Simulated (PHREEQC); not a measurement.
PHREEQC input (Pitzer model, pitzer.dat):

```
SOLUTION 1
  temp 5
  units mmol/kgw
  pH 7 charge
  Cl 81
  K 38
END
```

Output (species under 1e-12 mol/kgw left out):

```
Initial solution 1.

-----------------------------Solution composition------------------------------

	Elements           Molality       Moles

	Cl                8.100e-02   8.100e-02
	K                 3.800e-02   3.800e-02

----------------------------Description of solution----------------------------

                                       pH  =   1.448      Charge balance
                                       pe  =   4.000
    Specific Conductance (µS/cm,   5°C)  = 11957
                        Density (g/cm³)  =   1.00265
                               Volume (L)  =   1.00174
                        Activity of water  =   0.997
                 Ionic strength (mol/kgw)  =   8.100e-02
                       Mass of water (kg)  =   1.000e+00
                 Total alkalinity (eq/kg)  =  -4.300e-02
                       Temperature (°C)  =   5.00
                  Electrical balance (eq)  =  -1.463e-14
 Percent error, 100*(Cat-|An|)/(Cat+|An|)  =  -0.00
                               Iterations  =  11
                         Gamma iterations  =   3
                      Osmotic coefficient  =   0.93982
                         Density of water  =   0.99996
                                  Total H  = 1.110554e+02
                                  Total O  = 5.550622e+01

----------------------------Distribution of species----------------------------

                                                    MacInnes  MacInnes
                                MacInnes       Log       Log       Log    mole V
   Species          Molality    Activity  Molality  Activity     Gamma  cm³/mol

   H+              4.300e-02   3.566e-02    -1.367    -1.448    -0.081      0.00
   H2O             5.551e+01   9.973e-01     1.744    -0.001     0.000     18.02
Cl            8.100e-02
   Cl-             8.100e-02   6.358e-02    -1.092    -1.197    -0.105     17.17
K             3.800e-02
   K+              3.800e-02   3.039e-02    -1.420    -1.517    -0.097      8.29

------------------------------Saturation indices-------------------------------

  Phase               SI** log IAP   log K(278 K,   1 atm)

  H2O(g)           -2.06     -0.00    2.06  H2O
  Sylvite          -3.35     -2.71    0.64  KCl

**For a gas, SI = log10(fugacity). Fugacity = pressure * phi / 1 atm.
  For ideal gases, phi = 1.
```

No solid was allowed to form. Complexes and solids missing from the database can't appear. Constants without temperature data keep their 25 °C values here. Rows of some solids may be left out of the saturation table. The pe isn't typed and stays at its default of 4, so the indices of metals, sulfur and redox gases mean little. Solids whose constants lack an enthalpy keep their 25 °C log K in the table.
